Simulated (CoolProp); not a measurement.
1-butene at 366.6 K and 0.992 MPa is throttled through a valve to 0.442 MPa with no heat exchange. Each further row changes one setting.

Model: reference Helmholtz-energy equation of state, Lemmon 2005, in CoolProp. It is a short technical equation, of lower accuracy than the large ones.

```tsv
case	temperature change (K)	final density (kg/m³)
as stated	-8.8	8.94
outlet pressure 0.133 MPa	-13.6	2.60
outlet pressure 0.575 MPa	-6.7	11.8
```
